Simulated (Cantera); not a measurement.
Source: NASA polynomial tables (part measured, part estimated), evaluated in Cantera. Values are per mole of reaction as written; species without (g) are pure solids or liquids, kept so even where they would boil at 1 bar.

Problem. Between 800 and 1000 K, where is each reaction favourable under standard conditions?
- Li3N = 3 Li(g) + N(g)
- 3 H2(g) + 2 Li3N = 6 Li + 2 NH3(g)

Solution. 
- Li3N = 3 Li(g) + N(g): ΔG° is 712 kJ at 800 K and 614 kJ at 1000 K; it stays positive (K < 1). ΔH° is 1096 kJ and ΔS° 482 J/K at 1000 K.
- 3 H2(g) + 2 Li3N = 6 Li + 2 NH3(g): ΔG° is 195 kJ at 800 K and 186 kJ at 1000 K; it stays positive (K < 1). ΔH° is 225 kJ and ΔS° 39 J/K at 1000 K.
